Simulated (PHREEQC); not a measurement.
PHREEQC input (ion-association model, wateq4f.dat):

```
SOLUTION 1
  temp 50
  units mol/kgw
  pH 7 charge
  F 0.25426
  Si 0.00071
  N(-3) 0.00142
  B 0.052
END
```

Output (species under 1e-12 mol/kgw left out):

```
Initial solution 1.

-----------------------------Solution composition------------------------------

	Elements           Molality       Moles

	B                 5.200e-02   5.200e-02
	F                 2.543e-01   2.543e-01
	N(-3)             1.420e-03   1.420e-03
	Si                7.100e-04   7.100e-04

----------------------------Description of solution----------------------------

                                       pH  =   1.354      Charge balance
                                       pe  =   4.000
                        Activity of water  =   0.997
                 Ionic strength (mol/kgw)  =   5.454e-02
                       Mass of water (kg)  =   1.000e+00
                 Total alkalinity (eq/kg)  =  -2.528e-01
                       Temperature (°C)  =  50.00
                  Electrical balance (eq)  =  -5.970e-13
 Percent error, 100*(Cat-|An|)/(Cat+|An|)  =  -0.00
                               Iterations  =  16
                                  Total H  = 1.111148e+02
                                  Total O  = 5.550756e+01

----------------------------Distribution of species----------------------------

                                               Log       Log       Log    mole V
   Species          Molality    Activity  Molality  Activity     Gamma  cm³/mol

   H+              5.241e-02   4.425e-02    -1.281    -1.354    -0.073      0.00
   OH-             1.500e-12   1.196e-12   -11.824   -11.922    -0.098     (0)
   H2O             5.551e+01   9.975e-01     1.744    -0.001     0.000     18.23
B             5.200e-02
   BF4-            5.102e-02   4.010e-02    -1.292    -1.397    -0.105     (0)
   BF3OH-          7.710e-04   6.061e-04    -3.113    -3.217    -0.105     (0)
   H3BO3           1.494e-04   1.513e-04    -3.826    -3.820     0.005     (0)
   BF2(OH)2-       6.406e-05   5.036e-05    -4.193    -4.298    -0.105     (0)
   BF(OH)3-        3.681e-08   2.894e-08    -7.434    -7.539    -0.105     (0)
   H2BO3-          3.812e-12   2.997e-12   -11.419   -11.523    -0.105     (0)
F             2.543e-01
   BF4-            5.102e-02   4.010e-02    -1.292    -1.397    -0.105     (0)
   HF              3.963e-02   4.013e-02    -1.402    -1.397     0.005     (0)
   H2F2            1.614e-03   1.634e-03    -2.792    -2.787     0.005     (0)
   BF3OH-          7.710e-04   6.061e-04    -3.113    -3.217    -0.105     (0)
   SiF6-2          7.098e-04   3.101e-04    -3.149    -3.508    -0.360     (0)
   F-              4.731e-04   3.774e-04    -3.325    -3.423    -0.098     (0)
   HF2-            8.234e-05   6.568e-05    -4.084    -4.183    -0.098     (0)
   BF2(OH)2-       6.406e-05   5.036e-05    -4.193    -4.298    -0.105     (0)
   BF(OH)3-        3.681e-08   2.894e-08    -7.434    -7.539    -0.105     (0)
N(-3)         1.420e-03
   NH4+            1.420e-03   1.148e-03    -2.848    -2.940    -0.092     (0)
   NH3             7.497e-11   7.497e-11   -10.125   -10.125     0.000     (0)
Si            7.100e-04
   SiF6-2          7.098e-04   3.101e-04    -3.149    -3.508    -0.360     (0)
   H4SiO4          1.512e-07   1.531e-07    -6.821    -6.815     0.005     (0)

------------------------------Saturation indices-------------------------------

  Phase               SI** log IAP   log K(323 K,   1 atm)

  Chalcedony       -3.53     -6.81   -3.28  SiO2
  Cristobalite     -3.54     -6.81   -3.28  SiO2
  H2(g)           -10.71    -13.96   -3.25  H2
  H2O(g)           -0.91     -0.00    0.91  H2O
  NH3(g)          -11.43    -10.13    1.31  NH3
  O2(g)           -53.99    -57.02   -3.03  O2
  Quartz           -3.17     -6.81   -3.64  SiO2
  Silicagel        -4.05     -6.81   -2.77  SiO2
  SiO2(a)          -4.29     -6.81   -2.52  SiO2

**For a gas, SI = log10(fugacity). Fugacity = pressure * phi / 1 atm.
  For ideal gases, phi = 1.
```

Precipitation was switched off in this run. Constants without temperature data keep their 25 °C values here. SiF6-2 is the database's only silicon fluoride. Real BF4- forms and hydrolyses slowly; the run takes it at equilibrium. Rows of some solids may be left out of the saturation table. The pe isn't typed and stays at its default of 4, so the indices of metals, sulfur and redox gases mean little. Solids whose constants lack an enthalpy keep their 25 °C log K in the table.
